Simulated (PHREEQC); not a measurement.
PHREEQC input (ion-association model, wateq4f.dat):

```
SOLUTION 1
  temp 25
  units mol/kgw
  pH 7 charge
  Cl 0.45047
  Fe(3) 0.15
  As(5) 0.019
END
```

Output (species under 1e-08 mol/kgw left out):

```
Initial solution 1.

-----------------------------Solution composition------------------------------

	Elements           Molality       Moles

	As(5)             1.900e-02   1.900e-02
	Cl                4.505e-01   4.505e-01
	Fe(3)             1.500e-01   1.500e-01

----------------------------Description of solution----------------------------

                                       pH  =   1.787      Charge balance
                                       pe  =   4.000
                        Activity of water  =   0.991
                 Ionic strength (mol/kgw)  =   5.413e-01
                       Mass of water (kg)  =   1.000e+00
                 Total alkalinity (eq/kg)  =  -3.195e-01
                       Temperature (°C)  =  25.00
                  Electrical balance (eq)  =  -3.083e-10
 Percent error, 100*(Cat-|An|)/(Cat+|An|)  =  -0.00
                               Iterations  =  11
                                  Total H  = 1.110996e+02
                                  Total O  = 5.559708e+01

----------------------------Distribution of species----------------------------

                                               Log       Log       Log    mole V
   Species          Molality    Activity  Molality  Activity     Gamma  cm³/mol

   H+              2.143e-02   1.632e-02    -1.669    -1.787    -0.118      0.00
   H2O             5.551e+01   9.913e-01     1.744    -0.004     0.000     18.07
As(5)         1.900e-02
   H3AsO4          1.290e-02   1.461e-02    -1.889    -1.835     0.054     (0)
   H2AsO4-         6.099e-03   4.487e-03    -2.215    -2.348    -0.133     (0)
   HAsO4-2         6.495e-08   1.902e-08    -7.187    -7.721    -0.533     (0)
Cl            4.505e-01
   Cl-             3.246e-01   2.071e-01    -0.489    -0.684    -0.195     (0)
   FeCl+2          8.193e-02   1.713e-02    -1.087    -1.766    -0.680     (0)
   FeCl2+          2.154e-02   1.585e-02    -1.667    -1.800    -0.133     (0)
   FeCl3           2.897e-04   3.282e-04    -3.538    -3.484     0.054     (0)
Fe(3)         1.500e-01
   FeCl+2          8.193e-02   1.713e-02    -1.087    -1.766    -0.680     (0)
   Fe+3            3.171e-02   2.739e-03    -1.499    -2.562    -1.064     (0)
   FeCl2+          2.154e-02   1.585e-02    -1.667    -1.800    -0.133     (0)
   FeOH+2          5.136e-03   1.074e-03    -2.289    -2.969    -0.680     (0)
   Fe2(OH)2+4      4.225e-03   3.105e-05    -2.374    -4.508    -2.134     (0)
   Fe3(OH)4+5      3.024e-04   1.401e-07    -3.519    -6.854    -3.334     (0)
   FeCl3           2.897e-04   3.282e-04    -3.538    -3.484     0.054     (0)
   Fe(OH)2+        3.142e-05   2.160e-05    -4.503    -4.666    -0.163     (0)

------------------------------Saturation indices-------------------------------

  Phase               SI** log IAP   log K(298 K,   1 atm)

  As2O5(cr)       -11.89     -3.66    8.23  As2O5
  Fe(OH)2.7Cl.3     5.09      2.05   -3.04  Fe(OH)2.7Cl0.3
  Fe(OH)3(a)       -2.10      2.79    4.89  Fe(OH)3
  Goethite          3.79      2.79   -1.00  FeOOH
  H2(g)           -11.57    -14.72   -3.15  H2
  H2O(g)           -1.51     -0.00    1.51  H2O
  Hematite          9.59      5.59   -4.01  Fe2O3
  Maghemite        -0.80      5.59    6.39  Fe2O3
  O2(g)           -60.05    -62.94   -2.89  O2
  Scorodite         0.10    -20.15  -20.25  FeAsO4:2H2O

**For a gas, SI = log10(fugacity). Fugacity = pressure * phi / 1 atm.
  For ideal gases, phi = 1.
```

This is a speciation only: nothing precipitates in the calculation. Saturation is exceeded, for instance for Scorodite, Hematite (slow to form); the values hold only as long as no solid forms. Complexes and solids missing from the database can't appear. The database's scorodite may be far more soluble than the real mineral, and it has no iron arsenate complexes; the constant wasn't checked at its source. Rows of some solids may be left out of the saturation table. The pe isn't typed and stays at its default of 4, so the indices of metals, sulfur and redox gases mean little.
